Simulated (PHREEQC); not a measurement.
Make-up at 54 °C: 8.5e-05 mol/kgw H4SiO4, 0.14 mol/kgw AlCl3 and 0.00016 mol/kgw (NH4)2SO4. Closed to the air; pH follows from the charge balance.

All values are PHREEQC results (ion-association model, phreeqc.dat), not measurements.

Task: Give the saturation index SI = log(IAP/K) of Gibbsite (Al(OH)3), SiO2(a) (SiO2), before anything precipitates. Which could form?

Result: Gibbsite -0.20; SiO2(a) -1.48. All of them are undersaturated. (pH 2.83.)

Caution: at this ionic strength the ion-association model is outside its range; a Pitzer model would be the better tool where its parameters exist. Away from 25 °C the constants follow the database's enthalpies or fits; those with neither stay at their 25 °C values.

A positive SI says that a solid can form, not how fast.
